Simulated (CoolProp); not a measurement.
The fluid at 236.55 K and 0.166 MPa is compressed adiabatically to 0.643 MPa with isentropic efficiency 0.85. The same conditions are run with several fluids, on thermodynamics alone (safety and materials aside).

Computed with CoolProp (reference Helmholtz-energy equation of state of each fluid (nitrous oxide: Lemmon 2006; dry air: Lemmon 2000; CH3F (R41): Lemmon 2006; CHF3 (R23): Penoncello 2003; oxygen: Schmidt 1985)). Blends and air are pseudo-pure fits.

```
fluid          work (kJ/kg)  final temperature (K)  final density (kg/m³)
-------------  ------------  ---------------------  ---------------------
nitrous oxide           [?]                  333.9                    [?]
dry air                 132                  368.2                   6.08
CH3F (R41)              104                  335.5                   8.14
CHF3 (R23)             48.8                    [?]                   18.2
oxygen                  119                  366.6                   6.76
```

Q: What belongs in the gaps?

A: 
- nitrous oxide, work (kJ/kg): 81.5
- nitrous oxide, final density (kg/m³): 10.4
- CHF3 (R23), final temperature (K): 310.7

Above 300 K oxygen's equation is extrapolated.
